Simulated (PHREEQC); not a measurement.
Part of a PHREEQC output (ion-association model, phreeqc.dat) (species under 1e-09 mol/kgw left out):

```
Initial solution 1.

-----------------------------Solution composition------------------------------

	Elements           Molality       Moles

	Cl                1.900e-03   1.900e-03
	Na                1.900e-03   1.900e-03
	S(-2)             6.500e-04   6.500e-04

----------------------------Description of solution----------------------------

                                       pH  =   5.067      Charge balance
                                       pe  =   4.000
    Specific Conductance (µS/cm,  25°C)  = 235
                        Density (g/cm³)  =   0.99712
                               Volume (L)  =   1.00302
                        Activity of water  =   1.000
                 Ionic strength (mol/kgw)  =   1.909e-03
                       Mass of water (kg)  =   1.000e+00
                 Total alkalinity (eq/kg)  =  -8.670e-13
                       Temperature (°C)  =  25.00
                  Electrical balance (eq)  =   8.671e-13
 Percent error, 100*(Cat-|An|)/(Cat+|An|)  =   0.00
                               Iterations  =   6
                                  Total H  = 1.110137e+02
                                  Total O  = 5.550622e+01

----------------------------Distribution of species----------------------------

                                               Log       Log       Log    mole V
   Species          Molality    Activity  Molality  Activity     Gamma  cm³/mol

   H+              8.978e-06   8.580e-06    -5.047    -5.067    -0.020      0.00
   OH-             1.239e-09   1.180e-09    -8.907    -8.928    -0.021     -4.10
   H2O             5.551e+01   9.999e-01     1.744    -0.000     0.000     18.07
Cl            1.900e-03
   Cl-             1.900e-03   1.810e-03    -2.721    -2.742    -0.021     18.09
Na            1.900e-03
   Na+             1.900e-03   1.811e-03    -2.721    -2.742    -0.021     -1.46
S(-2)         6.500e-04
   H2S             6.410e-04   6.413e-04    -3.193    -3.193     0.000     37.16
   HS-             8.977e-06   8.549e-06    -5.047    -5.068    -0.021     20.61

------------------------------Saturation indices-------------------------------

  Phase               SI** log IAP   log K(298 K,   1 atm)

  H2(g)           -18.18    -21.28   -3.10  H2
  H2O(g)           -1.50     -0.00    1.50  H2O
  H2S(g)           -2.14    -10.13   -7.99  H2S
  Halite           -7.05     -5.48    1.57  NaCl
  O2(g)           -46.92    -49.81   -2.89  O2
  Sulfur           10.06     14.94    4.88  S

**For a gas, SI = log10(fugacity). Fugacity = pressure * phi / 1 atm.
  For ideal gases, phi = 1.
```

**Question.** What share of the S does its main species hold, and what mean charge does dissolved S carry?

**Answer.** H2S holds 99 % of the S; over all its species the charge per S is -0.01.

No solid was allowed to form. Rows of some solids may be left out of the saturation table. The pe isn't typed and stays at its default of 4, so the indices of metals, sulfur and redox gases mean little.
